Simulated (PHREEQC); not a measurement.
PHREEQC input (ion-association model, wateq4f.dat):

```
SOLUTION 1
  temp 20
  units mol/kgw
  pH 7 charge
  N(5) 0.17
  Cu(2) 0.085
  Cl 0.08
END
```

Output (species under 1e-12 mol/kgw left out):

```
Initial solution 1.

-----------------------------Solution composition------------------------------

	Elements           Molality       Moles

	Cl                8.000e-02   8.000e-02
	Cu(2)             8.500e-02   8.500e-02
	N(5)              1.700e-01   1.700e-01

----------------------------Description of solution----------------------------

                                       pH  =   1.205      Charge balance
                                       pe  =   4.000
                        Activity of water  =   0.993
                 Ionic strength (mol/kgw)  =   3.275e-01
                       Mass of water (kg)  =   1.000e+00
                 Total alkalinity (eq/kg)  =  -8.000e-02
                       Temperature (°C)  =  20.00
                  Electrical balance (eq)  =   9.666e-18
 Percent error, 100*(Cat-|An|)/(Cat+|An|)  =   0.00
                               Iterations  =  10
                                  Total H  = 1.110924e+02
                                  Total O  = 5.601622e+01

----------------------------Distribution of species----------------------------

                                               Log       Log       Log    mole V
   Species          Molality    Activity  Molality  Activity     Gamma  cm³/mol

   H+              8.000e-02   6.243e-02    -1.097    -1.205    -0.108      0.00
   H2O             5.551e+01   9.930e-01     1.744    -0.003     0.000     18.05
Cl            8.000e-02
   Cl-             7.621e-02   5.154e-02    -1.118    -1.288    -0.170     (0)
   CuCl+           3.669e-03   2.507e-03    -2.435    -2.601    -0.165     (0)
   CuCl2           6.092e-05   6.569e-05    -4.215    -4.182     0.033     (0)
   CuCl3-          1.607e-08   1.098e-08    -7.794    -7.959    -0.165     (0)
   CuCl4-2         9.979e-12   2.521e-12   -11.001   -11.598    -0.597     (0)
Cu(2)         8.500e-02
   Cu+2            8.127e-02   2.318e-02    -1.090    -1.635    -0.545     (0)
   CuCl+           3.669e-03   2.507e-03    -2.435    -2.601    -0.165     (0)
   CuCl2           6.092e-05   6.569e-05    -4.215    -4.182     0.033     (0)
   CuCl3-          1.607e-08   1.098e-08    -7.794    -7.959    -0.165     (0)
   CuOH+           5.396e-09   3.687e-09    -8.268    -8.433    -0.165     (0)
   Cu2(OH)2+2      1.238e-11   3.591e-12   -10.907   -11.445    -0.538     (0)
   CuCl4-2         9.979e-12   2.521e-12   -11.001   -11.598    -0.597     (0)
N(5)          1.700e-01
   NO3-            1.700e-01   1.110e-01    -0.770    -0.955    -0.185     (0)

------------------------------Saturation indices-------------------------------

  Phase               SI** log IAP   log K(293 K,   1 atm)

  Atacamite        -8.53     -0.95    7.57  Cu2(OH)3Cl
  Cu(OH)2          -8.06      0.77    8.83  Cu(OH)2
  Cu2(OH)3NO3     -10.08     -0.62    9.46  Cu2(OH)3NO3
  H2(g)           -10.41    -13.54   -3.13  H2
  H2O(g)           -1.64     -0.00    1.64  H2O
  Melanothallite   -8.09     -4.21    3.88  CuCl2
  O2(g)           -64.10    -66.95   -2.85  O2
  Tenorite         -7.04      0.77    7.81  CuO

**For a gas, SI = log10(fugacity). Fugacity = pressure * phi / 1 atm.
  For ideal gases, phi = 1.
```

Precipitation was switched off in this run. Rows of some solids may be left out of the saturation table. The pe isn't typed and stays at its default of 4, so the indices of metals, sulfur and redox gases mean little.
